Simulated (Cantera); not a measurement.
A freely propagating, adiabatic, planar premixed flame of 4.39 % C2H4, 20.1 % O2, 75.6 % N2, equivalence ratio 0.66, unburnt at 648 K and 810000 Pa; mixture-averaged transport, grid criteria slope 0.08 and curve 0.16, no radiation.

Cantera simulation using GRI-Mech 3.0 (53 species, 325 reactions); the numbers are that mechanism's predictions, not measurements. GRI-Mech 3.0 was tuned for natural gas; its chemistry of ethylene as a main component is partial and can be far from experiment. Burning velocities carry a grid error of a few per cent, more on coarse grids.

x: mole fraction of selected species; z is measured from the peak of heat release.

```json
[
 {"z (mm)": "-0.157", "T (K)": "648", "u (m/s)": "1.01", "x C2H4": "0.0439", "x O2": "0.200", "x CH2CO": "6.73e-8", "x HCN": "<1e-8", "x CH4": "2.85e-7", "x CH2O": "2.83e-7"},
 {"z (mm)": "-0.105", "T (K)": "650", "u (m/s)": "1.01", "x C2H4": "0.0438", "x O2": "0.200", "x CH2CO": "[?]", "x HCN": "<1e-8", "x CH4": "[?]", "x CH2O": "[?]"},
 {"z (mm)": "-0.0787", "T (K)": "655", "u (m/s)": "1.02", "x C2H4": "0.0437", "x O2": "0.200", "x CH2CO": "3.37e-6", "x HCN": "<1e-8", "x CH4": "5.90e-6", "x CH2O": "1.01e-5"},
 {"z (mm)": "-0.0524", "T (K)": "690", "u (m/s)": "1.08", "x C2H4": "0.0429", "x O2": "0.197", "x CH2CO": "[?]", "x HCN": "<1e-8", "x CH4": "[?]", "x CH2O": "[?]"},
 {"z (mm)": "-0.0262", "T (K)": "930", "u (m/s)": "1.46", "x C2H4": "0.0349", "x O2": "0.176", "x CH2CO": "0.000620", "x HCN": "2.55e-8", "x CH4": "0.000208", "x CH2O": "0.000777"},
 {"z (mm)": "-0.0131", "T (K)": "1258", "u (m/s)": "2.00", "x C2H4": "0.0206", "x O2": "0.146", "x CH2CO": "0.00197", "x HCN": "7.34e-8", "x CH4": "0.000440", "x CH2O": "0.00127"},
 {"z (mm)": "0", "T (K)": "1611", "u (m/s)": "2.57", "x C2H4": "0.00512", "x O2": "0.112", "x CH2CO": "0.00222", "x HCN": "1.68e-7", "x CH4": "0.000416", "x CH2O": "0.000602"},
 {"z (mm)": "0.0131", "T (K)": "1805", "u (m/s)": "2.88", "x C2H4": "0.000375", "x O2": "0.0923", "x CH2CO": "0.000638", "x HCN": "1.97e-7", "x CH4": "0.000103", "x CH2O": "0.000101"},
 {"z (mm)": "0.0262", "T (K)": "1897", "u (m/s)": "3.02", "x C2H4": "1.31e-5", "x O2": "0.0835", "x CH2CO": "8.48e-5", "x HCN": "1.04e-7", "x CH4": "1.10e-5", "x CH2O": "8.57e-6"},
 {"z (mm)": "0.0524", "T (K)": "2003", "u (m/s)": "3.16", "x C2H4": "2.08e-8", "x O2": "0.0760", "x CH2CO": "1.24e-6", "x HCN": "1.63e-8", "x CH4": "9.35e-8", "x CH2O": "7.13e-8"},
 {"z (mm)": "0.105", "T (K)": "2102", "u (m/s)": "3.29", "x C2H4": "<1e-8", "x O2": "0.0710", "x CH2CO": "<1e-8", "x HCN": "<1e-8", "x CH4": "<1e-8", "x CH2O": "<1e-8"},
 {"z (mm)": "0.210", "T (K)": "2161", "u (m/s)": "3.37", "x C2H4": "<1e-8", "x O2": "0.0689", "x CH2CO": "<1e-8", "x HCN": "<1e-8", "x CH4": "<1e-8", "x CH2O": "<1e-8"},
 {"z (mm)": "0.420", "T (K)": "2186", "u (m/s)": "3.40", "x C2H4": "<1e-8", "x O2": "0.0683", "x CH2CO": "<1e-8", "x HCN": "<1e-8", "x CH4": "<1e-8", "x CH2O": "<1e-8"}
]
```

Task: Fill in the missing entries.

Result: 
- -0.105, x CH2CO: 5.63e-7
- -0.105, x CH4: 1.55e-6
- -0.105, x CH2O: 2.01e-6
- -0.0524, x CH2CO: 3.85e-5
- -0.0524, x CH4: 3.25e-5
- -0.0524, x CH2O: 8.42e-5
